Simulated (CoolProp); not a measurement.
A simple Rankine cycle with R1234ze(E): condensing at 301.15 K, boiler at 3.02 MPa, turbine inlet 378.1 K, turbine efficiency 0.85, pump efficiency 0.6, no recuperator. Each further row changes one setting.

The numbers come from the reference Helmholtz-energy equation of state, Thol 2016 in CoolProp.

```tsv
case	thermal efficiency (%)	net work (kJ/kg)	heat in (kJ/kg)	turbine exit temperature (K)	volume ratio over the turbine
as stated	11.7	22.9	197	310.6	7.11
turbine inlet 398.1 K	12.1	?	229	?	?
condensing temperature 293.15 K	12.9	?	208	304.0	9.09
boiler pressure 2.11 MPa	10.2	22.4	219	333.5	4.17
turbine efficiency 0.75	10.1	?	197	313.8	7.22
```

**Question.** Complete the blanks.

**Answer.** 
- turbine inlet 398.1 K, net work (kJ/kg): 27.8
- turbine inlet 398.1 K, turbine exit temperature (K): 338.5
- turbine inlet 398.1 K, volume ratio over the turbine: 6.25
- condensing temperature 293.15 K, net work (kJ/kg): 26.9
- turbine efficiency 0.75, net work (kJ/kg): 19.8
